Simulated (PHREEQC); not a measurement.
Model water analysis in mmol/kgw, 20 °C, pH 6.57, pe 10.2:

```csv
constituent,mmol/kgw
Na,1.95
K,0.00581
Ca,1.35
Mg,0.6
Cl,1.1
S(6),0.806
Alkalinity (meq/kgw),3.09
O(0) (counted as O atoms),0.151
Ba,0.00255
N(5),0.0782
Pb,0.013
```

Cl is adjusted to close the charge balance.
Valence states are taken as typed.

Equilibrium calculation in PHREEQC: ion-association model, phreeqc.dat.

No solid was allowed to form.

Order these C species by the share of C that they hold, largest first: CaHCO3+, HCO3-, PbCO3, CO2, MgHCO3+.

HCO3- (62 %), CO2 (37 %), CaHCO3+ (0.63 %), MgHCO3+ (0.27 %), PbCO3 (0.17 %)

Order these Ba species by the share of Ba that they hold, largest first: Ba+2, BaHCO3+, BaSO4.

Ba+2 (85 %), BaSO4 (14 %), BaHCO3+ (1.4 %)

The pH is 6.57 and the ionic strength 0.00809 mol/kgw. The solution is supersaturated, for example in Cerussite, Barite, so a real one may precipitate; this is no full list.
